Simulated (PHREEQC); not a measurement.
Part of a PHREEQC output (ion-association model, wateq4f.dat) (species under 1e-09 mol/kgw left out):

```
Initial solution 1.

-----------------------------Solution composition------------------------------

	Elements           Molality       Moles

	Cl                4.700e-02   4.700e-02
	Cu(2)             5.900e-05   5.900e-05
	Na                4.700e-02   4.700e-02
	S(6)              4.006e-02   4.006e-02

----------------------------Description of solution----------------------------

                                       pH  =   1.354      Charge balance
                                       pe  =   4.000
                        Activity of water  =   0.997
                 Ionic strength (mol/kgw)  =   1.130e-01
                       Mass of water (kg)  =   1.000e+00
                 Total alkalinity (eq/kg)  =  -8.000e-02
                       Temperature (°C)  =  25.00
                  Electrical balance (eq)  =   3.789e-15
 Percent error, 100*(Cat-|An|)/(Cat+|An|)  =   0.00
                               Iterations  =   9
                                  Total H  = 1.110924e+02
                                  Total O  = 5.566645e+01

----------------------------Distribution of species----------------------------

                                               Log       Log       Log    mole V
   Species          Molality    Activity  Molality  Activity     Gamma  cm³/mol

   H+              5.399e-02   4.429e-02    -1.268    -1.354    -0.086      0.00
   H2O             5.551e+01   9.968e-01     1.744    -0.001     0.000     18.07
Cl            4.700e-02
   Cl-             4.700e-02   3.549e-02    -1.328    -1.450    -0.122     (0)
   CuCl+           2.038e-06   1.550e-06    -5.691    -5.810    -0.119     (0)
   CuCl2           2.878e-08   2.954e-08    -7.541    -7.530     0.011     (0)
Cu(2)         5.900e-05
   Cu+2            4.195e-05   1.623e-05    -4.377    -4.790    -0.413     (0)
   CuSO4           1.498e-05   1.537e-05    -4.824    -4.813     0.011     (0)
   CuCl+           2.038e-06   1.550e-06    -5.691    -5.810    -0.119     (0)
   CuCl2           2.878e-08   2.954e-08    -7.541    -7.530     0.011     (0)
Na            4.700e-02
   Na+             4.594e-02   3.562e-02    -1.338    -1.448    -0.110     (0)
   NaSO4-          1.061e-03   8.285e-04    -2.974    -3.082    -0.107     (0)
S(6)          4.006e-02
   HSO4-           2.601e-02   1.998e-02    -1.585    -1.699    -0.115     (0)
   SO4-2           1.297e-02   4.641e-03    -1.887    -2.333    -0.446     (0)
   NaSO4-          1.061e-03   8.285e-04    -2.974    -3.082    -0.107     (0)
   CuSO4           1.498e-05   1.537e-05    -4.824    -4.813     0.011     (0)

------------------------------Saturation indices-------------------------------

  Phase               SI** log IAP   log K(298 K,   1 atm)

  Antlerite       -19.58    -11.29    8.29  Cu3(OH)4SO4
  Atacamite       -14.31     -6.97    7.34  Cu2(OH)3Cl
  Brochantite     -28.72    -13.38   15.34  Cu4(OH)6SO4
  Chalcanthite     -4.49     -7.13   -2.64  CuSO4:5H2O
  Cu(OH)2         -10.73     -2.09    8.64  Cu(OH)2
  CuOCuSO4        -20.74     -9.21   11.53  CuO:CuSO4
  CuSO4           -10.13     -7.12    3.01  CuSO4
  H2(g)           -10.71    -13.86   -3.15  H2
  H2O(g)           -1.51     -0.00    1.51  H2O
  Halite           -4.48     -2.90    1.58  NaCl
  Langite         -30.17    -13.38   16.79  Cu4(OH)6SO4:H2O
  Melanothallite  -11.42     -7.69    3.73  CuCl2
  Mirabilite       -4.13     -5.24   -1.11  Na2SO4:10H2O
  O2(g)           -61.78    -64.67   -2.89  O2
  Tenorite         -9.70     -2.08    7.62  CuO
  Thenardite       -5.05     -5.23   -0.18  Na2SO4

**For a gas, SI = log10(fugacity). Fugacity = pressure * phi / 1 atm.
  For ideal gases, phi = 1.
```

**Question.** What share of the S does its main species hold, and what mean charge does dissolved S carry?

**Answer.** HSO4- holds 65 % of the S; over all its species the charge per S is -1.32.

Precipitation was switched off in this run. Rows of some solids may be left out of the saturation table. The pe isn't typed and stays at its default of 4, so the indices of metals, sulfur and redox gases mean little.
